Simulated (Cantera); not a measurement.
Stirred combustor or abatement burner

A perfectly stirred reactor is fed with 9.00 % C₂H₆, 17.5 % O₂, 73.5 % N₂, equivalence ratio 1.8, at 1.10 bar; it is adiabatic with a 450 K inlet, and is followed from long to short residence time, starting on the burning branch (τ in s: 0.075, 0.039, 0.02, 0.01, 0.0053, 0.0027, 0.0014, 0.00072, 0.00037, 0.00019, 9.8e-05, 5.1e-05).

Cantera simulation using GRI-Mech 3.0 (53 species, 325 reactions); the numbers are that mechanism's predictions, not measurements.

```csv
τ (s),T (K),x C₂H₆,x O₂,x C₂H₄,x CH₂O,x CH₄
0.075,1809,1.83e-5,0.000639,0.000106,6.51e-6,0.00485
0.039,1806,3.08e-5,0.000992,0.000159,9.64e-6,0.00503
0.020,1801,5.21e-5,0.00154,0.000242,1.44e-5,0.00514
0.010,1791,9.07e-5,0.00242,0.000377,2.19e-5,0.00528
0.0053,1776,0.000155,0.00375,0.000584,3.30e-5,0.00552
0.0027,1749,0.000295,0.00627,0.00100,5.40e-5,0.00608
0.0014,1690,0.000689,0.0119,0.00206,0.000104,0.00746
0.00072,450,0.0900,0.175,<1e-12,<1e-12,<1e-12
0.00037,450,0.0900,0.175,<1e-12,<1e-12,<1e-12
0.00019,450,0.0900,0.175,<1e-12,<1e-12,<1e-12
9.8e-5,450,0.0900,0.175,<1e-12,<1e-12,<1e-12
5.1e-5,450,0.0900,0.175,<1e-12,<1e-12,<1e-12
```
x: mole fraction; the columns are a selection and need not sum to one.
